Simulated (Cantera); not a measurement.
A perfectly stirred reactor is fed with CH4 : O2 : N2 = 0.0057 : 0.0025 : 1 (molar parts), equivalence ratio 4.6, at 4800 Torr; it is held at 1300 K, and followed from long to short residence time.

Computed with Cantera and GRI-Mech 3.0 (53 species, 325 reactions).

```
quantity                  before    after
----------------------  --------  -------
x(CH4) at τ = 8.50 s     0.00316  1.48e-6
x(O2) at τ = 8.50 s     0.000208  0.00936
x(NO) at τ = 8.50 s     1.69e-10  9.46e-8
x(CH2O) at τ = 8.50 s    1.54e-6  9.36e-8
x(H2O2) at τ = 8.50 s   9.44e-11  1.48e-9
x(CH4) at τ = 0.240 s    0.00531  2.43e-5
x(O2) at τ = 0.240 s     0.00229  0.00950
x(NO) at τ = 0.240 s    3.26e-12  1.70e-7
x(CH2O) at τ = 0.240 s   1.38e-5  1.95e-6
x(H2O2) at τ = 0.240 s  3.12e-10  1.74e-8
```

Q: Which change was made?
A. pressure from 4800 Torr to 7500 Torr
B. temperature 1300 to 1350 K
C. O2 0.0025 to 0.021 parts
D. N2 1 to 0.68 parts

A: C, O2 0.0025 to 0.021 parts
